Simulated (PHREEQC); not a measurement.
0.18 mol of Quartz (SiO2) reacts with 1 kg of water at 25 °C by the database's rate law, with 23 m² per mol, salt factor 1. Oxygen is held at 0.21 atm. CO2 from the air is kept out. No other solid was allowed to form.

Base run: PHREEQC, ion-association model, phreeqc.dat. Each further column changes one thing. The table gives dissolved Si (mol/kgw).

| time (s) | base | surface area ten times larger | temperature from 25 to 40 °C |
|---|---|---|---|
| 40000 | 3.36e-9 | (withheld) | 1.91e-8 |
| 100000 | 8.41e-9 | (withheld) | 4.79e-8 |
| 252000 | 2.12e-8 | 2.12e-7 | 1.21e-7 |
| 634000 | 5.33e-8 | 5.32e-7 | 3.03e-7 |
| 1590000 | 1.34e-7 | 1.33e-6 | 7.59e-7 |
| 2520000 | 2.12e-7 | (withheld) | 1.20e-6 |
| 6340000 | 5.32e-7 | (withheld) | 3.01e-6 |
| 1.59e7 | 1.33e-6 | (withheld) | 7.44e-6 |
| 4.00e7 | 3.31e-6 | (withheld) | 1.81e-5 |

Problem. Fill in the missing entries.

Solution. 
- 40000, surface area ten times larger: 3.36e-8
- 100000, surface area ten times larger: 8.41e-8
- 2520000, surface area ten times larger: 2.10e-6
- 6340000, surface area ten times larger: 5.20e-6
- 1.59e7, surface area ten times larger: 1.26e-5
- 4.00e7, surface area ten times larger: 2.88e-5

 Constants without temperature data keep their 25 °C values here.
